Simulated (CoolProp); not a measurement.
The fluid at 322.07 K and 6.62 MPa is compressed adiabatically to 34.1 MPa with isentropic efficiency 1. The same conditions are run with several fluids, on thermodynamics alone (safety and materials aside).

Values from CoolProp's reference Helmholtz-energy equation of state of each fluid (ethylene: Smukala 2000; dry air: Lemmon 2000; CHF3 (R23): Penoncello 2003; nitrogen: Span 2000; ethane: Bücker 2006). Blends and air are pseudo-pure fits.

Q: Rank ethylene, dry air, CHF3 (R23), nitrogen, ethane by work (kJ/kg), highest first.

A: nitrogen (217), dry air (208), ethylene (136), ethane (91.8), CHF3 (R23) (43.8)

```csv
fluid,final temperature (K),final density (kg/m³)
ethylene,435.5,283
dry air,517.3,198
CHF3 (R23),406.9,809
nitrogen,518.0,188
ethane,388.1,355
```
